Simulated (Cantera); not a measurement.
A Cantera script and its output.

```python
import numpy as np
import cantera as ct

gas = ct.Solution("gri30.yaml")
gas.TPX = 400, 91000, {'C2H6': 1, 'O2': 4.02, 'N2': 17.3}
inlet = ct.Reservoir(gas, clone=True)
gas.equilibrate("HP")  # start burning
reactor = ct.IdealGasConstPressureReactor(gas, energy="on", clone=False)
exhaust = ct.Reservoir(gas, clone=True)
tau = [0.19, 0.052, 0.014, 0.0037, 0.00097, 0.00026, 6.9e-05, 1.8e-05, 4.8e-06][0]
for a, b in ((inlet, reactor), (reactor, exhaust)):
    ct.MassFlowController(a, b, mdot=lambda t: reactor.mass / tau)
net = ct.ReactorNet([reactor])
show = ['C2H6', 'O2', 'OH', 'CO2', 'CO']

rows = []
print(f"{'tau/s':>10s}{'T/K':>9s}" + "".join(f"{s:>11s}" for s in show))
for tau in [0.19, 0.052, 0.014, 0.0037, 0.00097, 0.00026, 6.9e-05, 1.8e-05, 4.8e-06]:
    net.initial_time = 0.0
    net.advance(30 * tau)
    before = gas.X
    net.advance(40 * tau)
    drift = np.max(np.abs(gas.X - before) / (gas.X + 1e-9))
    rows.append([gas.T, *gas[show].X, drift])
    print(f"{tau:10.3e}{gas.T:9.1f}" + "".join(f"{x:11.3e}" for x in gas[show].X))
```

Result:

```
     tau/s      T/K       C2H6         O2         OH        CO2         CO
 1.900e-01   2066.3  2.551e-07  2.333e-02  2.507e-03  8.496e-02  2.458e-03
 5.200e-02   2045.8  7.976e-07  2.427e-02  3.240e-03  8.315e-02  4.128e-03
 1.400e-02   2006.0  2.354e-06  2.596e-02  4.280e-03  7.979e-02  7.204e-03
 3.700e-03   1944.9  6.860e-06  2.849e-02  5.331e-03  7.498e-02  1.157e-02
 9.700e-04   1863.9  2.111e-05  3.199e-02  5.990e-03  6.879e-02  1.714e-02
 2.600e-04   1762.7  7.871e-05  3.796e-02  5.641e-03  5.896e-02  2.595e-02
 6.900e-05    400.0  4.480e-02  1.801e-01 -8.747e-29 -4.739e-16 -4.269e-16
 1.800e-05    400.0  4.480e-02  1.801e-01 -1.222e-33 -3.214e-19 -2.895e-19
 4.800e-06    400.0  4.480e-02  1.801e-01  1.860e-35 -2.030e-20 -1.829e-20
```

Cantera simulation using GRI-Mech 3.0 (53 species, 325 reactions); the numbers are that mechanism's predictions, not measurements.
